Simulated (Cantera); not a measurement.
Input (Python, Cantera):

```python
import numpy as np
import cantera as ct

gas = ct.Solution("gri30.yaml")
gas.TPX = 698, 430000, {'C2H4': 1, 'O2': 2.5, 'N2': 9.4, 'H2': 0.27}
flame = ct.FreeFlame(gas, width=0.014)
flame.set_refine_criteria(ratio=3, slope=0.08, curve=0.16)
flame.transport_model = "mixture-averaged"
flame.solve(loglevel=0, auto=True)
z, T = flame.grid, flame.T
thick = (T[-1] - T[0]) / np.gradient(T, z).max()
show = ['C2H4', 'O2', 'NO2', 'H2O', 'NO', 'CH2CO']
print(f"laminar burning velocity  {flame.velocity[0] * 100:.3f} cm/s")
print(f"burnt temperature         {T[-1]:.1f} K")
print(f"thermal thickness         {thick * 1e3:.4f} mm")
print(f"grid points               {len(z)}")
z0 = z[flame.heat_release_rate.argmax()]
print(f"{'z/mm':>9s}{'T/K':>9s}{'u/(m/s)':>9s}" + "".join(f"{s:>11s}" for s in show))
rows = []
for k in (-3, -2, -1.5, -1, -0.5, -0.25, 0, 0.25, 0.5, 1, 2, 4, 8):
    zz = z0 + k * thick
    rows.append([k * thick, np.interp(zz, z, T), np.interp(zz, z, flame.velocity),
                 *(np.interp(zz, z, flame.X[gas.species_index(s)]) for s in show)])
    print(f"{rows[-1][0] * 1e3:9.3f}{rows[-1][1]:9.1f}{rows[-1][2]:9.3f}" + "".join(f"{x:11.3e}" for x in rows[-1][3:]))
```

It prints:

```
laminar burning velocity  317.625 cm/s
burnt temperature         2607.2 K
thermal thickness         0.0544 mm
grid points               151
     z/mm      T/K  u/(m/s)       C2H4         O2        NO2        H2O         NO      CH2CO
   -0.163    698.0    3.177  7.591e-02  1.898e-01  6.374e-12  3.802e-06  1.715e-11  1.773e-09
   -0.109    698.3    3.180  7.587e-02  1.897e-01  1.398e-10  4.767e-05  3.020e-10  5.332e-08
   -0.082    699.6    3.189  7.578e-02  1.894e-01  9.525e-10  2.299e-04  1.828e-09  4.559e-07
   -0.054    712.0    3.254  7.533e-02  1.880e-01  1.077e-08  1.631e-03  1.917e-08  8.072e-06
   -0.027    914.9    4.235  6.704e-02  1.704e-01  1.190e-07  1.846e-02  5.793e-07  4.839e-04
   -0.014   1316.4    6.212  4.490e-02  1.327e-01  8.885e-08  4.857e-02  2.886e-06  2.854e-03
    0.000   1764.3    8.517  1.606e-02  8.420e-02  3.104e-08  8.362e-02  9.573e-06  4.200e-03
    0.014   2066.8   10.107  2.368e-03  4.742e-02  1.082e-08  1.079e-01  2.391e-05  1.720e-03
    0.027   2206.9   10.816  1.547e-04  2.693e-02  1.043e-08  1.195e-01  4.331e-05  3.271e-04
    0.054   2285.5   11.148  1.957e-07  1.284e-02  1.581e-08  1.242e-01  7.138e-05  4.202e-06
    0.109   2351.9   11.389  3.406e-12  7.935e-03  1.798e-08  1.240e-01  9.285e-05  1.630e-09
    0.217   2426.0   11.682  1.879e-17  5.656e-03  2.041e-08  1.274e-01  1.167e-04  4.790e-14
    0.435   2499.7   11.976  5.417e-21  3.710e-03  2.410e-08  1.324e-01  1.523e-04  1.784e-15
```

Detailed kinetics in Cantera: GRI-Mech 3.0 (53 species, 325 reactions). GRI-Mech 3.0 was tuned for natural gas; its chemistry of ethylene as a main component is partial and can be far from experiment. Burning velocities carry a grid error of a few per cent, more on coarse grids.
